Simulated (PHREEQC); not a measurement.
PHREEQC input (Pitzer model, pitzer.dat):

```
SOLUTION 1
  temp 20
  units mol/kgw
  pH 7 charge
  S(6) 0.49
  Cl 0.32
  Fe 0.16
END
```

Output (species under 1e-12 mol/kgw left out):

```
Initial solution 1.

-----------------------------Solution composition------------------------------

	Elements           Molality       Moles

	Cl                3.200e-01   3.200e-01
	Fe                1.600e-01   1.600e-01
	S(6)              4.900e-01   4.900e-01

----------------------------Description of solution----------------------------

                                       pH  =   0.243      Charge balance
                                       pe  =   4.000
    Specific Conductance (µS/cm,  20°C)  = 158588
                        Density (g/cm³)  =   1.04652
                               Volume (L)  =   1.02085
                        Activity of water  =   0.973
                 Ionic strength (mol/kgw)  =   1.317e+00
                       Mass of water (kg)  =   1.000e+00
                 Total alkalinity (eq/kg)  =  -9.800e-01
                       Temperature (°C)  =  20.00
                  Electrical balance (eq)  =   2.220e-09
 Percent error, 100*(Cat-|An|)/(Cat+|An|)  =   0.00
                               Iterations  =  21
                         Gamma iterations  =   5
                      Osmotic coefficient  =   0.92197
                         Density of water  =   0.99820
                                  Total H  = 1.119924e+02
                                  Total O  = 5.746622e+01

----------------------------Distribution of species----------------------------

                                                    MacInnes  MacInnes
                                MacInnes       Log       Log       Log    mole V
   Species          Molality    Activity  Molality  Activity     Gamma  cm³/mol

   H+              6.634e-01   5.710e-01    -0.178    -0.243    -0.065      0.00
   H2O             5.551e+01   9.732e-01     1.744    -0.012     0.000     18.05
Cl            3.200e-01
   Cl-             3.200e-01   1.879e-01    -0.495    -0.726    -0.231     18.88
Fe            1.600e-01
   Fe+2            1.600e-01   5.105e-02    -0.796    -1.292    -0.496    -20.56
S(6)          4.900e-01
   HSO4-           3.166e-01   2.514e-01    -0.500    -0.600    -0.100     40.82
   SO4-2           1.734e-01   5.304e-03    -0.761    -2.275    -1.515     19.43

------------------------------Saturation indices-------------------------------

  Phase               SI** log IAP   log K(293 K,   1 atm)

  H2O(g)           -1.65     -0.01    1.63  H2O

**For a gas, SI = log10(fugacity). Fugacity = pressure * phi / 1 atm.
  For ideal gases, phi = 1.
```

This is a speciation only: nothing precipitates in the calculation. In brines, pH and single-ion activities rest on the MacInnes convention. Rows of some solids may be left out of the saturation table. The pe isn't typed and stays at its default of 4, so the indices of metals, sulfur and redox gases mean little.
